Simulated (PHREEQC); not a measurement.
0.14 mol of Pyrite (FeS2) reacts with 1 kg of water holding 31 mmol/kgw Na2SO4 at 25 °C by the database's rate law, with log area 1.2 (m² per mol), exponents 0.67, 0.5 (O2) and -0.11 (H+). Oxygen is held at 0.21 atm. No CO2 enters from the air. Only these solids could form: Fe(OH)3(a).

Equilibrium calculation in PHREEQC: ion-association model, phreeqc.dat.

```tsv
time (s)	pH	dissolved Fe (mol/kgw)	dissolved S (mol/kgw)	Fe(OH)3(a) (mol)
10000	4.90	2.86e-6	0.0310	5.85e-6
15800	4.73	4.48e-6	0.0310	8.69e-6
25100	4.55	7.21e-6	0.0310	1.28e-5
39800	4.38	1.19e-5	0.0311	1.84e-5
63100	4.22	2.05e-5	0.0311	2.56e-5
100000	4.07	3.63e-5	0.0311	3.37e-5
158000	3.93	6.53e-5	0.0312	4.10e-5
251000	3.81	0.000118	0.0313	4.46e-5
398000	3.70	0.000209	0.0315	4.01e-5
631000	3.61	0.000361	0.0318	2.11e-5
1000000	3.49	0.000588	0.0322	0
1580000	3.35	0.000900	0.0328	0
2510000	3.20	0.00138	0.0338	0
3980000	3.04	0.00211	0.0352	0
6310000	2.87	0.00321	0.0374	0
1.00e7	2.71	0.00488	0.0408	0
```

Fe(OH)3(a) from the start (pH 4.90), last present at time = 631000 s.
